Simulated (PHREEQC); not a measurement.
1 kg of water holding 0.037 mol NaCl, 0.011 mol H3BO3 and 0.03 mol KCl is evaporated at 25 °C; the solids stay in contact with the brine. The system is closed to CO2. The run lets Halite, Sylvite, Borax, Boric_acid,s, KB5O8:4H2O, K2B4O7:4H2O, NaBO2:4H2O, NaB5O8:5H2O, Teepleite precipitate or redissolve, and no other solid.

The series has 28 steps of water left (kg), from 1 to 0.005012.

Equilibrium calculation in PHREEQC: Pitzer model, pitzer.dat.

Which solids form, in which order, and at which step of the series does each first stand?

Sylvite from water left = 0.00903 kg (pH 2.63); Boric_acid,s from water left = 0.007427 kg (pH 2.46); Halite from water left = 0.006093 kg (pH 2.45).

Species that the database lacks are ignored.
